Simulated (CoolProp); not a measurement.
The fluid at 381.72 K and 0.00941 MPa expands adiabatically to 0.00107 MPa with isentropic efficiency 0.9. The same conditions are run with several fluids, on thermodynamics alone (safety and materials aside).

Model: reference Helmholtz-energy equation of state of each fluid (octamethyltrisiloxane (MDM): Thol 2017; acetone: Lemmon 2006; R115: Lemmon 2016; 1-butene: Lemmon 2005; R245ca: Zhou 2016), in CoolProp.

Q: Rank octamethyltrisiloxane (MDM), acetone, R115, 1-butene, R245ca by work (kJ/kg), highest first.

A: 1-butene (101), acetone (96.1), R245ca (43.4), R115 (37.4), octamethyltrisiloxane (MDM) (25.5)

```tsv
fluid	final temperature (K)	final density (kg/m³)
octamethyltrisiloxane (MDM)	365.5	0.0834
acetone	314.3	0.0238
R115	334.3	0.0595
1-butene	323.2	0.0223
R245ca	339.0	0.0509
```
